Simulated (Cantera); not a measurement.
What does this Cantera script print?

```python
import numpy as np
import cantera as ct

gas = ct.Solution("gri30.yaml")
gas.TPX = 675, 101325, {'CH4': 1, 'CO': 0.087, 'O2': 4.54, 'N2': 17.1, 'H2O': 0.58}
inlet = ct.Reservoir(gas, clone=True)
gas.equilibrate("HP")  # start burning
reactor = ct.IdealGasConstPressureReactor(gas, energy="on", clone=False)
exhaust = ct.Reservoir(gas, clone=True)
tau = [0.25, 0.068, 0.018, 0.0048, 0.0013, 0.00034, 9.1e-05, 2.4e-05, 6.5e-06][0]
for a, b in ((inlet, reactor), (reactor, exhaust)):
    ct.MassFlowController(a, b, mdot=lambda t: reactor.mass / tau)
net = ct.ReactorNet([reactor])
show = ['CH4', 'CO', 'O2', 'CH2O', 'H2O2', 'CH2CO']

rows = []
print(f"{'tau/s':>10s}{'T/K':>9s}" + "".join(f"{s:>11s}" for s in show))
for tau in [0.25, 0.068, 0.018, 0.0048, 0.0013, 0.00034, 9.1e-05, 2.4e-05, 6.5e-06]:
    net.initial_time = 0.0
    net.advance(30 * tau)
    before = gas.X
    net.advance(40 * tau)
    drift = np.max(np.abs(gas.X - before) / (gas.X + 1e-9))
    rows.append([gas.T, *gas[show].X, drift])
    print(f"{tau:10.3e}{gas.T:9.1f}" + "".join(f"{x:11.3e}" for x in gas[show].X))
```

It prints:

```
     tau/s      T/K        CH4         CO         O2       CH2O       H2O2      CH2CO
 2.500e-01   1663.8  7.288e-06  1.294e-04  1.072e-01  6.329e-07  5.801e-08  6.715e-10
 6.800e-02   1660.2  1.686e-05  3.153e-04  1.072e-01  1.580e-06  1.027e-07  2.310e-09
 1.800e-02   1652.5  3.938e-05  7.848e-04  1.073e-01  4.004e-06  1.821e-07  7.004e-09
 4.800e-03   1635.6  9.330e-05  1.949e-03  1.077e-01  1.007e-05  3.157e-07  1.966e-08
 1.300e-03   1598.7  2.382e-04  4.842e-03  1.091e-01  2.573e-05  5.486e-07  6.093e-08
 3.400e-04   1504.3  9.379e-04  1.342e-02  1.148e-01  8.728e-05  1.103e-06  4.333e-07
 9.100e-05    675.0  4.291e-02  3.733e-03  1.948e-01 -1.254e-16 -2.601e-18 -1.028e-18
 2.400e-05    675.0  4.291e-02  3.733e-03  1.948e-01  3.163e-20  5.221e-22  1.196e-22
 6.500e-06    675.0  4.291e-02  3.733e-03  1.948e-01  8.935e-22  1.711e-23  2.288e-25
```

Detailed kinetics in Cantera: GRI-Mech 3.0 (53 species, 325 reactions).
